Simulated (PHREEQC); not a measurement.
PHREEQC input (ion-association model, phreeqc.dat):

```
SOLUTION 1
  temp 25
  units mmol/kgw
  pH 7 charge
  S(6) 1.1
  Ca 1.1
  F 1.6
  Na 1.6
  Cl 0.081
  K 0.081
END
```

Output:

```
Initial solution 1.

-----------------------------Solution composition------------------------------

	Elements           Molality       Moles

	Ca                1.100e-03   1.100e-03
	Cl                8.100e-05   8.100e-05
	F                 1.600e-03   1.600e-03
	K                 8.100e-05   8.100e-05
	Na                1.600e-03   1.600e-03
	S(6)              1.100e-03   1.100e-03

----------------------------Description of solution----------------------------

                                       pH  =   7.241      Charge balance
                                       pe  =   4.000
    Specific Conductance (µS/cm,  25°C)  = 420
                        Density (g/cm³)  =   0.99727
                               Volume (L)  =   1.00296
                        Activity of water  =   1.000
                 Ionic strength (mol/kgw)  =   5.687e-03
                       Mass of water (kg)  =   1.000e+00
                 Total alkalinity (eq/kg)  =  -2.553e-15
                       Temperature (°C)  =  25.00
                  Electrical balance (eq)  =   2.767e-13
 Percent error, 100*(Cat-|An|)/(Cat+|An|)  =   0.00
                               Iterations  =   3
                                  Total H  = 1.110124e+02
                                  Total O  = 5.551062e+01

----------------------------Distribution of species----------------------------

                                               Log       Log       Log    mole V
   Species          Molality    Activity  Molality  Activity     Gamma  cm³/mol

   OH-             1.913e-07   1.763e-07    -6.718    -6.754    -0.035     -4.06
   H+              6.171e-08   5.740e-08    -7.210    -7.241    -0.031      0.00
   H2O             5.551e+01   9.999e-01     1.744    -0.000     0.000     18.07
Ca            1.100e-03
   Ca+2            1.005e-03   7.348e-04    -2.998    -3.134    -0.136    -18.00
   CaSO4           9.505e-05   9.517e-05    -4.022    -4.021     0.001      7.50
   CaOH+           2.302e-09   2.125e-09    -8.638    -8.673    -0.035     (0)
   CaHSO4+         3.891e-11   3.591e-11   -10.410   -10.445    -0.035     (0)
Cl            8.100e-05
   Cl-             8.100e-05   7.470e-05    -4.092    -4.127    -0.035     18.12
F             1.600e-03
   F-              1.599e-03   1.474e-03    -2.796    -2.832    -0.035     -1.27
   NaF             1.246e-06   1.248e-06    -5.904    -5.904     0.001      7.26
   HF              1.267e-07   1.268e-07    -6.897    -6.897     0.001     12.50
   HF2-            7.771e-10   7.171e-10    -9.110    -9.144    -0.035     22.10
H(0)          4.658e-26
   H2              2.329e-26   2.332e-26   -25.633   -25.632     0.001     28.61
K             8.100e-05
   K+              8.059e-05   7.430e-05    -4.094    -4.129    -0.035      9.05
   KSO4-           4.111e-07   3.802e-07    -6.386    -6.420    -0.034     34.15
Na            1.600e-03
   Na+             1.593e-03   1.471e-03    -2.798    -2.832    -0.034     -1.41
   NaSO4-          5.807e-06   5.371e-06    -5.236    -5.270    -0.034     14.11
   NaF             1.246e-06   1.248e-06    -5.904    -5.904     0.001      7.26
   NaOH            2.591e-20   2.595e-20   -19.587   -19.586     0.001     (0)
O(0)          0.000e+00
   O2              0.000e+00   0.000e+00   -41.116   -41.116     0.001     30.40
S(6)          1.100e-03
   SO4-2           9.987e-04   7.283e-04    -3.001    -3.138    -0.137     14.68
   CaSO4           9.505e-05   9.517e-05    -4.022    -4.021     0.001      7.50
   NaSO4-          5.807e-06   5.371e-06    -5.236    -5.270    -0.034     14.11
   KSO4-           4.111e-07   3.802e-07    -6.386    -6.420    -0.034     34.15
   HSO4-           4.404e-09   4.064e-09    -8.356    -8.391    -0.035     40.32
   CaHSO4+         3.891e-11   3.591e-11   -10.410   -10.445    -0.035     (0)

------------------------------Saturation indices-------------------------------

  Phase               SI** log IAP   log K(298 K,   1 atm)

  Fluorite          1.80     -8.80  -10.60  CaF2
  Gypsum           -1.69     -6.27   -4.58  CaSO4:2H2O
  H2(g)           -22.53    -25.63   -3.10  H2
  H2O(g)           -1.50     -0.00    1.50  H2O
  Halite           -8.53     -6.96    1.57  NaCl
  O2(g)           -38.22    -41.12   -2.89  O2
  Sylvite          -9.16     -8.26    0.90  KCl

**For a gas, SI = log10(fugacity). Fugacity = pressure * phi / 1 atm.
  For ideal gases, phi = 1.
```

No solid was allowed to form. Saturation is exceeded, for instance for Fluorite; the values hold only as long as no solid forms. Species that the database lacks are ignored. Rows of some solids may be left out of the saturation table. The pe isn't typed and stays at its default of 4, so the indices of metals, sulfur and redox gases mean little.
